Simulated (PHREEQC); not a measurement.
Brine

Dissolve 1.4 mol MgCl2 and 4e-05 mol H4SiO4 per kg of water at 60 °C. Closed to the air; pH follows from the charge balance.

Equilibrium calculation in PHREEQC: Pitzer model, pitzer.dat.

Q: Give the saturation index SI = log(IAP/K) of SiO2(a) (SiO2), Bischofite (MgCl2:6H2O), before anything precipitates. Which could form?

A: SiO2(a) -1.65; Bischofite -4.06. All of them are undersaturated. (pH 5.20.)

In brines, pH and single-ion activities rest on the MacInnes convention. Constants without temperature data keep their 25 °C values here.

A positive SI says that a solid can form, not how fast.
